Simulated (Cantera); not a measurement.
Cantera run, input and output.

```python
import numpy as np
import cantera as ct

gas = ct.Solution("gri30.yaml")


def delay(T, t_max=10):
    gas.TPX = T, 100000, {'C2H4': 1, 'O2': 5.77, 'N2': 30}
    reactor = ct.IdealGasReactor(gas, clone=False)
    net = ct.ReactorNet([reactor])
    net.rtol, net.atol = 1e-8, 1e-16
    while net.time < t_max:
        t_old, T_old = net.time, reactor.T
        net.step()
        if reactor.T > T + 400:  # ignition: a rise of 400 K
            return t_old + (T + 400 - T_old) / (reactor.T - T_old) * (net.time - t_old)
    return np.nan


taus = []
for T in [1198, 1273, 1348, 1423, 1498, 1573, 1648, 1723, 1798]:
    taus.append(delay(T))
    print(f"T0 = {T:6g} K   tau = {taus[-1]:.4e} s")
```

It prints:

```
T0 =   1198 K   tau = 4.0329e-04 s
T0 =   1273 K   tau = 1.7219e-04 s
T0 =   1348 K   tau = 1.0096e-04 s
T0 =   1423 K   tau = 6.7424e-05 s
T0 =   1498 K   tau = 4.8409e-05 s
T0 =   1573 K   tau = 3.6428e-05 s
T0 =   1648 K   tau = 2.8341e-05 s
T0 =   1723 K   tau = 2.2604e-05 s
T0 =   1798 K   tau = 1.8374e-05 s
```

Computed with Cantera and GRI-Mech 3.0 (53 species, 325 reactions). GRI-Mech 3.0 was tuned for natural gas; its chemistry of ethylene as a main component is partial and can be far from experiment. Where the delays flatten at high temperature, the 400 K rule measures the pace of heat release, not the induction time.
